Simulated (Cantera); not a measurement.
Equilibrium for fluorocarbon and chlorocarbon gases: CHF3 + F2

Charge: 1 mol CHF3, 0.012 mol F2, at 2877 °C and 750 Torr.

Cantera equilibrium calculation (NASA polynomials, part measured and part estimated; ideal gas, pure solids and liquids). Candidate condensed phases: C, C6H6, C7H8, C8H18; 95 gas species. Gases not in the tables: C2F6 and larger saturated fluorocarbons. Kinetics and transport are ignored.

```
Item                Value
--------------  ---------
x(HF)               0.416
x(F)                0.285
x(CF2)              0.243
x(CF)              0.0443
x(CF3)            0.00518
x(CF4)            0.00320
x(C3)             0.00143
x(H)             0.000702
x(C2F2)          0.000205
n(C(graphite))  0.277 mol
gas amount      2.399 mol
```
